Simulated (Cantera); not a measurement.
An adiabatic, constant-volume homogeneous reactor starts with C₂H₄ : O₂ : N₂ = 1 : 8.11 : 30.5 (molar parts), equivalence ratio 0.37, at 1098 K and 600 Torr.

Computed with Cantera and GRI-Mech 3.0 (53 species, 325 reactions). GRI-Mech 3.0 was tuned for natural gas; its chemistry of ethylene as a main component is partial and can be far from experiment.

Problem. Predict: time of steepest temperature rise; temperature at 4.00 s; equilibrium temperature; x(O₂) at 4.00 s; x(H) at 4.00 s; x(CO) at 4.00 s; x(N₂O) at 4.00 s.

Solution. 
| Property | Value |
|---|---|
| time of steepest temperature rise | 3.39 ms |
| temperature at 4.00 s | 2197 K |
| equilibrium temperature | 2197 K |
| x(O₂) at 4.00 s | 0.123 (gas-phase equilibrium 0.123) |
| x(H) at 4.00 s | 4.90e-5 (gas-phase equilibrium 4.90e-5) |
| x(CO) at 4.00 s | 0.000663 (gas-phase equilibrium 0.000663) |
| x(N₂O) at 4.00 s | 6.59e-7 (gas-phase equilibrium 6.59e-7) |
